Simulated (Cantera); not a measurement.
Feed: 1 mol SiC, 0.46 mol H2O, 5 mol H2, equilibrated at 1823.15 K and 1 atm.

Cantera equilibrium calculation (NASA polynomials, part measured and part estimated; ideal gas, pure solids and liquids). Candidate condensed phases: C, C6H6, C7H8, C8H18, H2O, Si, SiC, SiO2; 123 gas species. Mutual solubility and eutectic melting of coexisting phases are not modelled. The tables hold silica as quartz up to 1696 K and as liquid above; real silica turns to tridymite and cristobalite and melts near 1996 K. Gases not in the tables: Si2H6 and higher silanes. Equilibrium is a limit: real reactors are often held back by kinetics, nucleation or transport.

Base state: H2 0.933, CO 0.0363, SiO 0.0304, H 0.000416, H2O 0.000104, CH4 5.29e-5, SiH2 1.04e-5 (mole fractions); condensed: SiC(s) + SiO2(condensed).

Q: What changes in the equilibrium state with this change: 0.17 mol NH3 added?

A: 
```tsv
species	before	after
H2	0.933	0.935
CO	0.0363	0.0438
SiO	0.0304	0.0189
N2	0	0.00136
HCN	0	2.88e-5
CH4	5.29e-5	7.42e-5
SiC(s), mol	0.787	0.732
SiO2(condensed), mol	0.0346	0
Si2N2O(s), mol	0	0.0766
```
Further candidate phases: Si2N2O, Si3N4.
